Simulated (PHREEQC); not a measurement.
Solution (53 °C): 0.087 mol/kgw MgCl2, 0.0013 mol/kgw Na2SO4 and 0.0072 mol/kgw MgSO4. Closed to the air; pH follows from the charge balance.

The numbers come from PHREEQC with the ion-association model, wateq4f.dat.

```
quantity                      before     after
---------------------------  -------  --------
pH                              6.00      5.99
ionic strength (mol/kgw)       0.269     0.261
MgSO4 (mol/kgw)              0.00625  0.000956
SO4-2 (mol/kgw)              0.00224  0.000343
MgOH+ (mol/kgw)              1.33e-6   1.26e-6
HSO4- (mol/kgw)              1.49e-7   2.39e-8
SI of Epsomite (MgSO4:7H2O)    -2.88     -3.70
SI of Brucite (Mg(OH)2)        -4.70     -4.74
```

Q: Name the change that produced these shifts.
A) temperature from 53 to 90 °C
B) Na2SO4 from 0.0013 to 0.00026 mol/kgw
C) Na2SO4 replaced by MnSO4 at the same molality
D) temperature from 53 to 80 °C
E) MgSO4 left out

A: E, MgSO4 left out

This is a speciation only: nothing precipitates in the calculation. At this temperature some constants are extrapolated from 25 °C, and those without enthalpy data are left unchanged.
